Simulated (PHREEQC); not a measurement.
A solution holds 87 mmol/kgw Na2S, 2.7 mmol/kgw NaHCO3 and 0.59 mmol/kgw ZnCl2, at 25 °C. Closed to the air; pH follows from the charge balance.

All values are PHREEQC results (ion-association model, phreeqc.dat), not measurements.

Task: Give the saturation index SI = log(IAP/K) of Zn(OH)2(e) (Zn(OH)2), Halite (NaCl), Sphalerite (ZnS), before anything precipitates. Which could form?

Result: Zn(OH)2(e) -1.90; Halite -5.53; Sphalerite +7.24. Supersaturated: Sphalerite. (pH 12.48.)

With this much S-2 the pH rests on the database's HS-/S-2 constant; if that pK is higher, the solution is more alkaline. The database's pK near 12.9 for HS-/S-2 is now thought far too low, so its S-2 is overstated.
